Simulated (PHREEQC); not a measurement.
TMAH is added in steps, without added water, to 1 kg of water holding 0.024 mol HF, 0.0099 mol NaF, 0.00019 mol H4SiO4 and 0.25 mol H2SO4, at 20 °C. O2 is buffered at 0.21 atm. The system is closed to CO2. The run lets Quartz, Mirabilite precipitate or redissolve, and no other solid.

Base run: PHREEQC, ion-association model, wateq4f.dat. Each further column changes one thing. The table gives F- (mol/kgw).

```json
[
 {"TMAH added (mol)": "0", "base": "0.000150", "H4SiO4 left out": "0.000155", "temperature from 20 to 5 °C": "0.000173", "HF from 0.024 to 0.0048 mol/kgw": "6.80e-5", "no solid may form": "0.000150"},
 {"TMAH added (mol)": "0.07125", "base": "0.000197", "H4SiO4 left out": "0.000203", "temperature from 20 to 5 °C": "0.000224", "HF from 0.024 to 0.0048 mol/kgw": "8.90e-5", "no solid may form": "0.000197"},
 {"TMAH added (mol)": "0.1425", "base": "0.000275", "H4SiO4 left out": "0.000283", "temperature from 20 to 5 °C": "0.000307", "HF from 0.024 to 0.0048 mol/kgw": "0.000124", "no solid may form": "0.000275"},
 {"TMAH added (mol)": "0.2137", "base": "0.000417", "H4SiO4 left out": "0.000431", "temperature from 20 to 5 °C": "0.000451", "HF from 0.024 to 0.0048 mol/kgw": "0.000189", "no solid may form": "0.000417"},
 {"TMAH added (mol)": "0.285", "base": "0.000699", "H4SiO4 left out": "0.000722", "temperature from 20 to 5 °C": "0.000726", "HF from 0.024 to 0.0048 mol/kgw": "0.000318", "no solid may form": "0.000699"},
 {"TMAH added (mol)": "0.3563", "base": "0.00132", "H4SiO4 left out": "0.00137", "temperature from 20 to 5 °C": "0.00132", "HF from 0.024 to 0.0048 mol/kgw": "0.000603", "no solid may form": "0.00132"},
 {"TMAH added (mol)": "0.4275", "base": "0.00316", "H4SiO4 left out": "0.00326", "temperature from 20 to 5 °C": "0.00310", "HF from 0.024 to 0.0048 mol/kgw": "0.00147", "no solid may form": "0.00316"},
 {"TMAH added (mol)": "0.4988", "base": "0.0158", "H4SiO4 left out": "0.0162", "temperature from 20 to 5 °C": "0.0159", "HF from 0.024 to 0.0048 mol/kgw": "0.0106", "no solid may form": "0.0158"},
 {"TMAH added (mol)": "0.57", "base": "0.0335", "H4SiO4 left out": "0.0335", "temperature from 20 to 5 °C": "0.0335", "HF from 0.024 to 0.0048 mol/kgw": "0.0145", "no solid may form": "0.0335"}
]
```

The ionic strength passes 0.7 mol/kgw, the rough limit of the ion-association models, in part of: base; H4SiO4 left out; temperature from 20 to 5 °C; HF from 0.024 to 0.0048 mol/kgw; no solid may form. (CH3)4N+ isn't in the database: it is added as a free cation with an ion size of 4 Å. wateq4f.dat counts part of the HF as a dimer, H2F2, which phreeqc.dat doesn't know; its constant is uncertain. SiF6-2 is the database's only silicon fluoride. Constants without temperature data keep their 25 °C values here. Solids allowed in the column 'H4SiO4 left out': Mirabilite.
